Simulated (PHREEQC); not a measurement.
0.011 g of hydrous ferric oxide (600 m²/g; 0.2 weak and 0.005 strong sites per Fe, Dzombak-Morel constants, diffuse double layer) in 1 kg of water with 0.01 mol/kgw of an inert sodium salt and 2.8e-05 mmol/kgw Na2SO4 and 0.064 mmol/kgw NaAsO2, at 25 °C; the pH is set by adding NaOH or the inert anion's acid. The system is closed to oxygen. CO2 from the air is kept out. Precipitation was switched off in this run.

The series has 13 steps of pH, from 3 to 11.

The numbers come from PHREEQC with the ion-association model, wateq4f.dat.

**Question.** Near which pH is half of the S sorbed, and on which side is more sorbed?

**Answer.** Near pH 4.3, with more sorbed at lower pH.

The oxide is taken as insoluble; below pH 4 it would dissolve.
